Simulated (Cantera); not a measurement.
A Cantera script and its output.

```python
import numpy as np
import cantera as ct

gas = ct.Solution("gri30.yaml")


def delay(T, t_max=10):
    gas.TPX = T, 390000, {'C2H4': 1, 'O2': 2.31, 'N2': 8.68}
    reactor = ct.IdealGasConstPressureReactor(gas, clone=False)
    net = ct.ReactorNet([reactor])
    net.rtol, net.atol = 1e-8, 1e-16
    while net.time < t_max:
        t_old, T_old = net.time, reactor.T
        net.step()
        if reactor.T > T + 400:  # ignition: a rise of 400 K
            return t_old + (T + 400 - T_old) / (reactor.T - T_old) * (net.time - t_old)
    return np.nan


taus = []
for T in [1175, 1250, 1325, 1400, 1475, 1550, 1625]:
    taus.append(delay(T))
    print(f"T0 = {T:6g} K   tau = {taus[-1]:.4e} s")
```

Result:

```
T0 =   1175 K   tau = 1.3954e-03 s
T0 =   1250 K   tau = 2.1410e-04 s
T0 =   1325 K   tau = 4.7439e-05 s
T0 =   1400 K   tau = 1.9219e-05 s
T0 =   1475 K   tau = 1.1040e-05 s
T0 =   1550 K   tau = 7.4049e-06 s
T0 =   1625 K   tau = 5.4038e-06 s
```

Computed with Cantera and GRI-Mech 3.0 (53 species, 325 reactions). GRI-Mech 3.0 was tuned for natural gas; its chemistry of ethylene as a main component is partial and can be far from experiment.
